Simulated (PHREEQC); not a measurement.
Part of a PHREEQC output (Pitzer model, pitzer.dat) (species under 1e-09 mol/kgw left out):

```
Initial solution 1.

-----------------------------Solution composition------------------------------

	Elements           Molality       Moles

	Cl                1.960e-04   1.960e-04
	Mg                5.000e-05   5.000e-05
	Na                4.600e-03   4.600e-03
	Sr                4.800e-05   4.800e-05

----------------------------Description of solution----------------------------

                                       pH  =  11.793      Charge balance
                                       pe  =   4.000
    Specific Conductance (µS/cm,  20°C)  = 980
                        Density (g/cm³)  =   0.99842
                               Volume (L)  =   1.00177
                        Activity of water  =   1.000
                 Ionic strength (mol/kgw)  =   4.861e-03
                       Mass of water (kg)  =   1.000e+00
                 Total alkalinity (eq/kg)  =   4.600e-03
                       Temperature (°C)  =  20.00
                  Electrical balance (eq)  =  -2.724e-12
 Percent error, 100*(Cat-|An|)/(Cat+|An|)  =  -0.00
                               Iterations  =  12
                         Gamma iterations  =   3
                      Osmotic coefficient  =   0.97572
                         Density of water  =   0.99820
                                  Total H  = 1.110170e+02
                                  Total O  = 5.551082e+01

----------------------------Distribution of species----------------------------

                                                    MacInnes  MacInnes
                                MacInnes       Log       Log       Log    mole V
   Species          Molality    Activity  Molality  Activity     Gamma  cm³/mol

   OH-             4.584e-03   4.254e-03    -2.339    -2.371    -0.032     -4.29
   H2O             5.551e+01   9.998e-01     1.744    -0.000     0.000     18.05
Cl            1.960e-04
   Cl-             1.960e-04   1.819e-04    -3.708    -3.740    -0.032     17.94
Mg            5.000e-05
   Mg+2            3.364e-05   2.449e-05    -4.473    -4.611    -0.138    -21.52
   MgOH+           1.636e-05   1.516e-05    -4.786    -4.819    -0.033     (0)
Na            4.600e-03
   Na+             4.600e-03   4.273e-03    -2.337    -2.369    -0.032     -1.71
Sr            4.800e-05
   Sr+2            4.800e-05   3.493e-05    -4.319    -4.457    -0.138    -17.56

------------------------------Saturation indices-------------------------------

  Phase               SI** log IAP   log K(293 K,   1 atm)

  Bischofite      -16.75    -12.09    4.65  MgCl2:6H2O
  Brucite           1.59     -9.35  -10.94  Mg(OH)2
  H2O(g)           -1.63     -0.00    1.63  H2O
  Halite           -7.68     -6.11    1.57  NaCl
  MgCl2_2H2O      -27.07    -12.09   14.98  MgCl2:2H2O
  MgCl2_4H2O      -19.17    -12.09    7.08  MgCl2:4H2O

**For a gas, SI = log10(fugacity). Fugacity = pressure * phi / 1 atm.
  For ideal gases, phi = 1.
```

**Question.** What share of the Mg does its main species hold, and what mean charge does dissolved Mg carry?

**Answer.** Mg+2 holds 67 % of the Mg; over all its species the charge per Mg is 1.67.

Precipitation was switched off in this run. The solution is supersaturated, for example in Brucite, so a real one may precipitate; this is no full list. Rows of some solids may be left out of the saturation table. The pe isn't typed and stays at its default of 4, so the indices of metals, sulfur and redox gases mean little.
